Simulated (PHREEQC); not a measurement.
Predominance of Al at 25 °C: total Al 0.002 mol/kgw, C(4) 0.0021, in an inert sodium salt; pH is set by adding NaOH or an inert acid, and the ionic strength runs from 0.022 to 0.60 mol/kgw over the map. No CO2 enters from the air. The second axis is log10 of total S(6) in mol/kgw; Al is present as Al, under 0.21 atm of O2. The run lets Gibbsite, Basaluminite precipitate or redissolve, and no other solid.  Each point names the form that holds most of the Al.

Computed with PHREEQC (ion-association model, wateq4f.dat).

**Question.** Which form predominates at each of these points? (1) pH 2, log total S(6) -4.23; (2) pH 13, log total S(6) -4.23; (3) pH 13, log total S(6) -1.23; (4) pH 2, log total S(6) -0.9; (5) pH 6, log total S(6) -3.57.

**Answer.** (1) Al+3; (2) Al(OH)4-; (3) Al(OH)4-; (4) AlSO4+; (5) Gibbsite (solid).

Phases and species missing from the database can't appear, and slow reactions may keep a real system off this map.
